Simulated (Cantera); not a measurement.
Cantera with NASA thermochemical tables; ideal gases at 1 bar, condensed phases pure. Values are per mole of reaction as written; species without (g) are pure solids or liquids, kept so even where they would boil at 1 bar.

3 Si₂N₂O = 6 Si + O₃(g) + 3 N₂(g)

| T (K) | ΔH° (kJ) | ΔS° (J/K) | ΔG° (kJ) | log10 K |
|---|---|---|---|---|
| 300 | 2984.3 | 788.8 | 2747.7 | -478.40 |
| 1175 | (withheld) | (withheld) | (withheld) | (withheld) |
| 1225 | 2956.0 | 757.4 | 2028.2 | -86.48 |
| 1275 | (withheld) | (withheld) | (withheld) | (withheld) |
| 1325 | (withheld) | (withheld) | (withheld) | (withheld) |
| 1375 | 2948.9 | 751.9 | 1915.0 | -72.75 |
| 1425 | 2946.5 | 750.2 | 1877.4 | -68.82 |

Task: Some entries are withheld; supply them.

Result: 
- 1175, ΔH° (kJ): 2958.3
- 1175, ΔS° (J/K): 759.3
- 1175, ΔG° (kJ): 2066.1
- 1175, log10 K: -91.85
- 1275, ΔH° (kJ): 2953.6
- 1275, ΔS° (J/K): 755.5
- 1275, ΔG° (kJ): 1990.3
- 1275, log10 K: -81.54
- 1325, ΔH° (kJ): 2951.2
- 1325, ΔS° (J/K): 753.7
- 1325, ΔG° (kJ): 1952.6
- 1325, log10 K: -76.97
